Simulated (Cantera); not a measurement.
# Ignition delay

Mixture: 4.34 % C2H4, 20.1 % O2, 75.6 % N2, at 1.90 bar, adiabatic and at constant volume. Ignition delay is the time to a rise of 400 K.

Detailed kinetics in Cantera: GRI-Mech 3.0 (53 species, 325 reactions). GRI-Mech 3.0 was tuned for natural gas; its chemistry of ethylene as a main component is partial and can be far from experiment.

```
T0 (K)  delay (ms)
------  ----------
1225         0.233
1300        0.0747
1375        0.0397
1450        0.0254
1525        0.0179
1600        0.0133
1675        0.0103
```

| Quantity | Result |
|---|---|
| apparent activation energy between 1525 and 1675 K | 78 kJ/mol |
